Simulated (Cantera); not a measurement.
A closed system holds: 1 mol CH4, 0.032 mol NH3, 0.34 mol H2, held at 2002 °C and 82.5 Torr.

Equilibrium computed with Cantera from the NASA thermochemical tables; the gas is ideal and each condensed phase is pure. Candidate condensed phases: C, C6H6, C7H8, C8H18; 92 gas species. The numbers say what is thermodynamically allowed, not how fast it happens.

Base state: H2 0.963, H 0.0251, N2 0.00511, C2H2 (acetylene) 0.00367, HCN 0.00268, HNC 0.000236, CH4 2.30e-5, CH3 1.13e-5 (mole fractions); condensed: C(graphite).

What changes in the equilibrium state with this change: CH4 replaced by acetone?


```
species            before    after
----------------  -------  -------
H2                  0.963    0.746
CO                      0    0.225
H                  0.0251   0.0221
N2                0.00511  0.00267
CH4               2.30e-5  1.38e-5
C(graphite), mol    0.975     1.97
```
The feed counts by its element totals alone. Further candidate phases: H2O.
